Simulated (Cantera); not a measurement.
Input: 1 mol SF₆, 0.0061 mol SO₂, 28 mol N₂, at 327 °C and 75.0 Torr.

Cantera equilibrium calculation (NASA polynomials, part measured and part estimated; ideal gas, pure solids and liquids). Candidate condensed phases: S; 35 gas species. The tables' values for SOF₂ are old estimates; treat these amounts as uncertain. Equilibrium is a limit: real reactors are often held back by kinetics, nucleation or transport.

Base state: N₂ 0.965, SF₆ 0.0343, SO₂F₂ 0.000201, SF₄ 0.000191, SOF₂ 1.92e-5 (mole fractions); condensed: gas only.

### Question
What changes in the equilibrium state with this change: temperature from 327 °C to 1627 °C?

### Answer
| species | before | after |
|---|---|---|
| N₂ | 0.965 | 0.854 |
| F | <1e-9 | 0.115 |
| SF₂ | <1e-9 | 0.0247 |
| SF₆ | 0.0343 | 8.02e-8 |
| SF₃ | 2.90e-9 | 0.00338 |
| SF | <1e-9 | 0.000374 |
| S₂F₂ (SSF₂) | <1e-9 | 5.28e-5 |
| F₂ | <1e-9 | 1.05e-5 |
| SO₂F₂ | 0.000201 | 6.40e-8 |
The tables' values for SF₃, SOF₂, S₂F₂ (SSF₂) are old estimates; treat these amounts as uncertain.
